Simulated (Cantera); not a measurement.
A closed system holds: 1 mol HMDSO, 2.3 mol O2, 47 mol N2.

Equilibrium computed with Cantera from the NASA thermochemical tables; the gas is ideal and each condensed phase is pure. Candidate condensed phases: C, C6H6, C7H8, C8H18, H2O, Si, SiC, SiO2, Si2N2O, Si3N4; 151 gas species. The feed counts by its element totals alone. N2 is the only nitrogen source here; it is nearly inert below about 1500 K, so the nitride shown seldom forms there in practice. Mutual solubility and eutectic melting of coexisting phases are not modelled. The tables hold silica as quartz up to 1696 K and as liquid above; real silica turns to tridymite and cristobalite and melts near 1996 K. Equilibrium is a limit: real reactors are often held back by kinetics, nucleation or transport.

Stable condensed phases, one row left out:

```
T in K \ P in Pa
              5     17     59    210    710   2400   8400  29000 100000
   1200       A      A      A      A      A      A      B      B      C
   1100       A      A      A      A      B      B      C      C      C
   1050       A      A      A      B      C      C      C      C      C
   1000       A      A      B      C      C      C      C      C      C
    950       A      B      C      C      C      C      C      C      C
    900       C      C      C      C      C      C      C      C      C
    850       C      C      C      C      C      C      C      C      C
    800       C      C      C      C      C      C      C      C      C
    750       C      C      C      C      C      C      C      C      C
    700       C      C      C      C      C      C      C      C      C
    650       C      C      C      C      C      C      C      C      C
    600       C      C      C      C      C      C      C      C      C
```

A: C + Si2N2O; B: C + SiO2 + Si2N2O; C: C + SiO2.

Q: Give the row for 1150 K.

A: 5: C + Si2N2O; 17: C + Si2N2O; 59: C + Si2N2O; 210: C + Si2N2O; 710: C + Si2N2O; 2400: C + SiO2 + Si2N2O; 8400: C + SiO2 + Si2N2O; 29000: C + SiO2; 100000: C + SiO2.
